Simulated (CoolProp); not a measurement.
A single-stage vapour-compression cycle with the fluid: evaporating at 238.15 K (dew point), condensing at 289.15 K (bubble point), superheat 5 K, subcooling 8 K, compressor efficiency 0.9, no pressure losses. The same conditions are run with several fluids, on thermodynamics alone (safety and materials aside).

Computed with CoolProp (reference Helmholtz-energy equation of state of each fluid (R507A: Lemmon 2003; 1-butene: Lemmon 2005; R1123: Akasaka 2020; R152A: Outcalt 1996; R236FA: Pan 2012; R134a: Tillner-Roth 1994)). Blends and air are pseudo-pure fits.

### Question
Rank R507A, 1-butene, R1123, R152A, R236FA, R134a by cooling COP, highest first.

### Answer
1-butene (3.69), R152A (3.64), R134a (3.59), R236FA (3.56), R507A (3.43), R1123 (3.36)

```json
[
 {"fluid": "R507A", "pressure ratio": "5.82", "discharge temperature (K)": "305.2", "refrigerating effect (kJ/kg)": "136", "volumetric capacity (kJ/m³)": "1220"},
 {"fluid": "1-butene", "pressure ratio": "7.92", "discharge temperature (K)": "310.4", "refrigerating effect (kJ/kg)": "333", "volumetric capacity (kJ/m³)": "265"},
 {"fluid": "R1123", "pressure ratio": "5.10", "discharge temperature (K)": "314.1", "refrigerating effect (kJ/kg)": "148", "volumetric capacity (kJ/m³)": "2160"},
 {"fluid": "R152A", "pressure ratio": "7.46", "discharge temperature (K)": "326.3", "refrigerating effect (kJ/kg)": "273", "volumetric capacity (kJ/m³)": "557"},
 {"fluid": "R236FA", "pressure ratio": "10.1", "discharge temperature (K)": "294.4", "refrigerating effect (kJ/kg)": "128", "volumetric capacity (kJ/m³)": "192"},
 {"fluid": "R134a", "pressure ratio": "7.62", "discharge temperature (K)": "310.8", "refrigerating effect (kJ/kg)": "170", "volumetric capacity (kJ/m³)": "585"}
]
```
